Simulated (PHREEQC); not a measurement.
Predominance of As at 25 °C: total As 2e-06 mol/kgw, in an inert sodium salt; pH is set by adding NaOH or an inert acid, and the ionic strength runs from 0.10 to 0.24 mol/kgw over the map. No CO2 enters from the air. The second axis is pe, inside the stability field of water, with full redox equilibrium. The run lets Arsenolite, As_native precipitate or redissolve, and no other solid.  Each point names the form that holds most of the As.

The numbers come from PHREEQC with the ion-association model, wateq4f.dat.

Which form predominates at each of these points? (1) pH 4, pe 13 (Eh 0.77 V); (2) pH 1, pe 11 (Eh 0.65 V); (3) pH 1, pe 7 (Eh 0.41 V); (4) pH 13, pe 6 (Eh 0.35 V); (5) pH 1, pe 3 (Eh 0.18 V); (6) pH 13, pe 4 (Eh 0.24 V).

(1) H2AsO4-; (2) H3AsO4 (aq); (3) H3AsO3 (aq); (4) AsO4-3; (5) H3AsO3 (aq); (6) AsO4-3.

Phases and species missing from the database can't appear, and slow reactions may keep a real system off this map.
